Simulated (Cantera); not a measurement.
**Transport properties of process gases**

Gas mixture: 55.4 % NH3, 44.6 % CH3OH, at 0.00420 bar, frozen composition.

Cantera's kinetic-theory transport with the Lennard-Jones parameters of GRI-Mech 3.0, ideal gas; thermal conductivity in the multicomponent form. Polar gases are described roughly by these parameters. The composition is frozen, though it would react at the higher temperatures.

```json
[
 {"T (K)": "400", "ρ (kg/m³)": "0.00300", "cp (J/kg/K)": "1869", "μ (µPa s)": "13.6", "λ (mW/m/K)": "36.2", "Pr": "0.701", "D (cm²/s) H": "436", "D (cm²/s) C2H2": "59.0", "D (cm²/s) O": "122"},
 {"T (K)": "650", "ρ (kg/m³)": "0.00184", "cp (J/kg/K)": "2428", "μ (µPa s)": "22.1", "λ (mW/m/K)": "74.9", "Pr": "0.715", "D (cm²/s) H": "1070", "D (cm²/s) C2H2": "148", "D (cm²/s) O": "291"},
 {"T (K)": "900", "ρ (kg/m³)": "0.00133", "cp (J/kg/K)": "2849", "μ (µPa s)": "29.8", "λ (mW/m/K)": "117", "Pr": "0.722", "D (cm²/s) H": "1910", "D (cm²/s) C2H2": "266", "D (cm²/s) O": "511"},
 {"T (K)": "1150", "ρ (kg/m³)": "0.00104", "cp (J/kg/K)": "3193", "μ (µPa s)": "36.7", "λ (mW/m/K)": "161", "Pr": "0.726", "D (cm²/s) H": "2930", "D (cm²/s) C2H2": "410", "D (cm²/s) O": "776"},
 {"T (K)": "1400", "ρ (kg/m³)": "0.000856", "cp (J/kg/K)": "3448", "μ (µPa s)": "43.0", "λ (mW/m/K)": "204", "Pr": "0.728", "D (cm²/s) H": "4100", "D (cm²/s) C2H2": "576", "D (cm²/s) O": "1080"},
 {"T (K)": "1650", "ρ (kg/m³)": "0.000726", "cp (J/kg/K)": "3644", "μ (µPa s)": "48.8", "λ (mW/m/K)": "244", "Pr": "0.728", "D (cm²/s) H": "5410", "D (cm²/s) C2H2": "763", "D (cm²/s) O": "1420"}
]
```
D: mixture-averaged diffusion coefficient of that species in the mixture.
